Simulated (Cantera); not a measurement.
Predominance diagram of Al at 1125 K against the partial pressures of O2 and N2 (log10, bar). Cantera with NASA thermochemical tables; ideal gases at 1 bar, condensed phases pure. Candidates: Al(l), AlN(s), Al2O3(s). Only these pure phases compete in this equilibrium. 

```
log p(N2) \ log p(O2)
        columns: -30, -28.7, -27.4, -26.1, -24.8, -23.5, -22.2, -20.9, -19.6, -18.3, -17, -15.7, -14.3, -13, -11.7, -10.4, -9.1, -7.8, -6.5, -5.2, -3.9, -2.6, -1.3, 0
      1  A A B B B B B B B B B B B B B B B B B B B B B B
   -0.1  A B B B B B B B B B B B B B B B B B B B B B B B
   -1.3  A B B B B B B B B B B B B B B B B B B B B B B B
   -2.4  B B B B B B B B B B B B B B B B B B B B B B B B
   -3.6  B B B B B B B B B B B B B B B B B B B B B B B B
   -4.7  B B B B B B B B B B B B B B B B B B B B B B B B
   -5.9  B B B B B B B B B B B B B B B B B B B B B B B B
     -7  B B B B B B B B B B B B B B B B B B B B B B B B
   -8.1  B B B B B B B B B B B B B B B B B B B B B B B B
   -9.3  B B B B B B B B B B B B B B B B B B B B B B B B
  -10.4  B B B B B B B B B B B B B B B B B B B B B B B B
  -11.6  B B B B B B B B B B B B B B B B B B B B B B B B
  -12.7  B B B B B B B B B B B B B B B B B B B B B B B B
  -13.9  B B B B B B B B B B B B B B B B B B B B B B B B
    -15  B B B B B B B B B B B B B B B B B B B B B B B B
```

A: AlN(s); B: Al2O3(s).
